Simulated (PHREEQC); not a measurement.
PHREEQC input (ion-association model, wateq4f.dat):

```
SOLUTION 1
  temp 25
  units mol/kgw
  pH 7 charge
  S(6) 0.061
  Cl 0.2458
  Ni 0.0029
  Cu(2) 0.12
END
```

Output (species under 1e-08 mol/kgw left out):

```
Initial solution 1.

-----------------------------Solution composition------------------------------

	Elements           Molality       Moles

	Cl                2.458e-01   2.458e-01
	Cu(2)             1.200e-01   1.200e-01
	Ni                2.900e-03   2.900e-03
	S(6)              6.100e-02   6.100e-02

----------------------------Description of solution----------------------------

                                       pH  =   1.158      Charge balance
                                       pe  =   4.000
                        Activity of water  =   0.992
                 Ionic strength (mol/kgw)  =   3.961e-01
                       Mass of water (kg)  =   1.000e+00
                 Total alkalinity (eq/kg)  =  -1.220e-01
                       Temperature (°C)  =  25.00
                  Electrical balance (eq)  =   3.470e-11
 Percent error, 100*(Cat-|An|)/(Cat+|An|)  =   0.00
                               Iterations  =  11
                                  Total H  = 1.111344e+02
                                  Total O  = 5.575022e+01

----------------------------Distribution of species----------------------------

                                               Log       Log       Log    mole V
   Species          Molality    Activity  Molality  Activity     Gamma  cm³/mol

   H+              9.008e-02   6.957e-02    -1.045    -1.158    -0.112      0.00
   H2O             5.551e+01   9.917e-01     1.744    -0.004     0.000     18.07
Cl            2.458e-01
   Cl-             2.291e-01   1.513e-01    -0.640    -0.820    -0.180     (0)
   CuCl+           1.470e-02   9.806e-03    -1.833    -2.008    -0.176     (0)
   CuCl2           7.271e-04   7.966e-04    -3.138    -3.099     0.040     (0)
   NiCl+           3.145e-04   2.297e-04    -3.502    -3.639    -0.136     (0)
   NiCl2           1.152e-04   1.262e-04    -3.939    -3.899     0.040     (0)
   CuCl3-          6.407e-07   4.275e-07    -6.193    -6.369    -0.176     (0)
Cu(2)         1.200e-01
   Cu+2            9.013e-02   2.409e-02    -1.045    -1.618    -0.573     (0)
   CuCl+           1.470e-02   9.806e-03    -1.833    -2.008    -0.176     (0)
   CuSO4           1.445e-02   1.583e-02    -1.840    -1.801     0.040     (0)
   CuCl2           7.271e-04   7.966e-04    -3.138    -3.099     0.040     (0)
   CuCl3-          6.407e-07   4.275e-07    -6.193    -6.369    -0.176     (0)
Ni            2.900e-03
   Ni+2            2.124e-03   6.047e-04    -2.673    -3.218    -0.546     (0)
   NiSO4           3.464e-04   3.794e-04    -3.460    -3.421     0.040     (0)
   NiCl+           3.145e-04   2.297e-04    -3.502    -3.639    -0.136     (0)
   NiCl2           1.152e-04   1.262e-04    -3.939    -3.899     0.040     (0)
   Ni(SO4)2-2      2.303e-07   6.558e-08    -6.638    -7.183    -0.546     (0)
S(6)          6.100e-02
   HSO4-           3.192e-02   2.177e-02    -1.496    -1.662    -0.166     (0)
   CuSO4           1.445e-02   1.583e-02    -1.840    -1.801     0.040     (0)
   SO4-2           1.428e-02   3.218e-03    -1.845    -2.492    -0.647     (0)
   NiSO4           3.464e-04   3.794e-04    -3.460    -3.421     0.040     (0)
   Ni(SO4)2-2      2.303e-07   6.558e-08    -6.638    -7.183    -0.546     (0)

------------------------------Saturation indices-------------------------------

  Phase               SI** log IAP   log K(298 K,   1 atm)

  Antlerite       -11.02     -2.73    8.29  Cu3(OH)4SO4
  Atacamite        -7.93     -0.59    7.34  Cu2(OH)3Cl
  Brochantite     -17.38     -2.04   15.34  Cu4(OH)6SO4
  Bunsenite       -13.36     -0.91   12.45  NiO
  Chalcanthite     -1.49     -4.13   -2.64  CuSO4:5H2O
  Cu(OH)2          -7.95      0.69    8.64  Cu(OH)2
  CuOCuSO4        -14.95     -3.42   11.53  CuO:CuSO4
  CuSO4            -7.12     -4.11    3.01  CuSO4
  H2(g)           -10.32    -13.47   -3.15  H2
  H2O(g)           -1.51     -0.00    1.51  H2O
  Langite         -18.84     -2.05   16.79  Cu4(OH)6SO4:H2O
  Melanothallite   -6.99     -3.26    3.73  CuCl2
  Morenosite       -3.38     -5.74   -2.36  NiSO4:7H2O
  Ni(OH)2         -11.71     -0.91   10.80  Ni(OH)2
  Ni4(OH)6SO4     -40.44     -8.44   32.00  Ni4(OH)6SO4
  O2(g)           -62.56    -65.46   -2.89  O2
  Retgersite       -3.69     -5.73   -2.04  NiSO4:6H2O
  Tenorite         -6.93      0.69    7.62  CuO

**For a gas, SI = log10(fugacity). Fugacity = pressure * phi / 1 atm.
  For ideal gases, phi = 1.
```

No solid was allowed to form. Rows of some solids may be left out of the saturation table. The pe isn't typed and stays at its default of 4, so the indices of metals, sulfur and redox gases mean little.
